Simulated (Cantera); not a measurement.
An isothermal, constant-pressure homogeneous reactor starts with C2H4 : O2 : N2 = 0.011 : 0.0027 : 1 (molar parts), equivalence ratio 12, at 1400 K and 760 Torr.

Model: GRI-Mech 3.0 (53 species, 325 reactions), integrated in Cantera. GRI-Mech 3.0 was tuned for natural gas; its chemistry of ethylene as a main component is partial and can be far from experiment. GRI-Mech 3.0 stops at C3 and has no aromatics, soot or wall deposition, so with more carbon than oxygen in the feed, carbon stays in small species such as C2H2 where larger ones or solid carbon would form.

Predict: x(C2H4) at 30.0 s; x(H2) at 30.0 s; x(OH) at 30.0 s; x(H) at 30.0 s.


- x(C2H4) at 30.0 s = 7.23e-5 (gas-phase equilibrium 1.10e-5)
- x(H2) at 30.0 s = 0.0103 (gas-phase equilibrium 0.0131)
- x(OH) at 30.0 s = 1.09e-9 (gas-phase equilibrium <1e-12)
- x(H) at 30.0 s = 4.99e-7 (gas-phase equilibrium 5.57e-7)
